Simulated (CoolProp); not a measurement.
A single-stage vapour-compression cycle with the fluid: evaporating at 236.15 K (dew point), condensing at 263.15 K (bubble point), superheat 5 K, subcooling 2 K, compressor efficiency 0.65, no pressure losses. The same conditions are run with several fluids, on thermodynamics alone (safety and materials aside).

Model: reference Helmholtz-energy equation of state of each fluid (R1234yf: Lemmon 2022; CH2F2 (R32): Tillner-Roth 1997; ammonia: Gao 2020; R143a: Lemmon and Jacobsen 2000; R227EA: Lemmon 2016; vinyl chloride: Thol 2022), in CoolProp.

```csv
fluid,cooling COP,pressure ratio,discharge temperature (K),refrigerating effect (kJ/kg),volumetric capacity (kJ/m³)
R1234yf,5.16,3.09,281.4,158,667
CH2F2 (R32),5.03,2.87,323.4,329,1840
ammonia,5.01,3.46,361.8,1280,933
R143a,5.11,2.79,288.3,189,1350
R227EA,5.11,3.50,274.6,117,384
vinyl chloride,5.19,3.37,321.8,341,378
```
